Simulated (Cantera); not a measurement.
**Stirred combustor or abatement burner**

A perfectly stirred reactor is fed with 6.23 % C2H4, 19.7 % O2, 74.1 % N2, equivalence ratio 0.95, at 1650 Torr; it is adiabatic with a 700 K inlet, and is followed from long to short residence time, starting on the burning branch (τ in s: 0.055, 0.025, 0.012, 0.0054, 0.0025, 0.0011, 0.00052, 0.00024, 0.00011, 5.1e-05, 2.3e-05, 1.1e-05, 4.9e-06).

Computed with Cantera and GRI-Mech 3.0 (53 species, 325 reactions). GRI-Mech 3.0 was tuned for natural gas; its chemistry of ethylene as a main component is partial and can be far from experiment.

```json
[
 {"τ (s)": "0.055", "T (K)": "2535", "x C2H4": "4.18e-7", "x O2": "0.0180", "x H2O2": "1.72e-7", "x CH2": "4.36e-8", "x HCN": "1.56e-7", "x HO2": "3.24e-6"},
 {"τ (s)": "0.025", "T (K)": "2533", "x C2H4": "9.01e-7", "x O2": "0.0185", "x H2O2": "1.72e-7", "x CH2": "9.42e-8", "x HCN": "2.98e-7", "x HO2": "3.30e-6"},
 {"τ (s)": "0.012", "T (K)": "2527", "x C2H4": "1.81e-6", "x O2": "0.0192", "x H2O2": "1.73e-7", "x CH2": "1.90e-7", "x HCN": "4.91e-7", "x HO2": "3.40e-6"},
 {"τ (s)": "0.0054", "T (K)": "2514", "x C2H4": "3.78e-6", "x O2": "0.0205", "x H2O2": "1.73e-7", "x CH2": "3.96e-7", "x HCN": "7.31e-7", "x HO2": "3.57e-6"},
 {"τ (s)": "0.0025", "T (K)": "2487", "x C2H4": "7.39e-6", "x O2": "0.0222", "x H2O2": "1.72e-7", "x CH2": "7.66e-7", "x HCN": "9.08e-7", "x HO2": "3.82e-6"},
 {"τ (s)": "0.0011", "T (K)": "2438", "x C2H4": "1.44e-5", "x O2": "0.0247", "x H2O2": "1.78e-7", "x CH2": "1.44e-6", "x HCN": "9.75e-7", "x HO2": "4.36e-6"},
 {"τ (s)": "0.00052", "T (K)": "2376", "x C2H4": "2.57e-5", "x O2": "0.0275", "x H2O2": "1.96e-7", "x CH2": "2.42e-6", "x HCN": "9.82e-7", "x HO2": "5.38e-6"},
 {"τ (s)": "0.00024", "T (K)": "2301", "x C2H4": "4.73e-5", "x O2": "0.0305", "x H2O2": "2.32e-7", "x CH2": "4.03e-6", "x HCN": "1.04e-6", "x HO2": "7.26e-6"},
 {"τ (s)": "0.00011", "T (K)": "2219", "x C2H4": "9.14e-5", "x O2": "0.0338", "x H2O2": "2.88e-7", "x CH2": "6.80e-6", "x HCN": "1.25e-6", "x HO2": "1.03e-5"},
 {"τ (s)": "5.1e-5", "T (K)": "2136", "x C2H4": "0.000188", "x O2": "0.0378", "x H2O2": "3.65e-7", "x CH2": "1.19e-5", "x HCN": "1.70e-6", "x HO2": "1.50e-5"},
 {"τ (s)": "2.3e-5", "T (K)": "2044", "x C2H4": "0.000451", "x O2": "0.0444", "x H2O2": "4.83e-7", "x CH2": "2.31e-5", "x HCN": "2.65e-6", "x HO2": "2.48e-5"},
 {"τ (s)": "1.1e-5", "T (K)": "1922", "x C2H4": "0.00139", "x O2": "0.0578", "x H2O2": "7.17e-7", "x CH2": "4.93e-5", "x HCN": "4.43e-6", "x HO2": "5.80e-5"},
 {"τ (s)": "4.9e-6", "T (K)": "700", "x C2H4": "0.0623", "x O2": "0.197", "x H2O2": "<1e-12", "x CH2": "<1e-12", "x HCN": "<1e-12", "x HO2": "<1e-12"}
]
```
x: mole fraction; the columns are a selection and need not sum to one.
